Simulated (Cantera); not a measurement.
Stirred combustor or abatement burner

A perfectly stirred reactor is fed with 2.80 % C2H6, 20.4 % O2, 76.8 % N2, equivalence ratio 0.48, at 0.227 atm; it is adiabatic with a 375 K inlet, and is followed from long to short residence time, starting on the burning branch (τ in s: 0.039, 0.021, 0.012, 0.0066, 0.0037, 0.002, 0.0011, 0.00062, 0.00034, 0.00019, 0.00011, 5.9e-05, 3.3e-05).

Cantera simulation using GRI-Mech 3.0 (53 species, 325 reactions); the numbers are that mechanism's predictions, not measurements.

```csv
τ (s),T (K),x C2H6,x O2,x N2O,x CH4,x HO2,x C2H4
0.039,1492,8.54e-6,0.105,1.65e-7,3.32e-7,6.00e-6,7.92e-6
0.021,1478,1.31e-5,0.105,1.43e-7,5.82e-7,7.81e-6,9.01e-6
0.012,1462,1.98e-5,0.106,1.25e-7,1.04e-6,9.90e-6,1.02e-5
0.0066,1438,3.23e-5,0.107,1.06e-7,2.12e-6,1.30e-5,1.21e-5
0.0037,1405,5.69e-5,0.108,8.70e-8,4.90e-6,1.78e-5,1.62e-5
0.0020,1350,0.000136,0.112,5.94e-8,1.75e-5,3.05e-5,3.34e-5
0.0011,375,0.0280,0.204,<1e-12,<1e-12,<1e-12,<1e-12
0.00062,375,0.0280,0.204,<1e-12,<1e-12,<1e-12,<1e-12
0.00034,375,0.0280,0.204,<1e-12,<1e-12,<1e-12,<1e-12
0.00019,375,0.0280,0.204,<1e-12,<1e-12,<1e-12,<1e-12
0.00011,375,0.0280,0.204,<1e-12,<1e-12,<1e-12,<1e-12
5.9e-5,375,0.0280,0.204,<1e-12,<1e-12,<1e-12,<1e-12
3.3e-5,375,0.0280,0.204,<1e-12,<1e-12,<1e-12,<1e-12
```
x: mole fraction; the columns are a selection and need not sum to one.
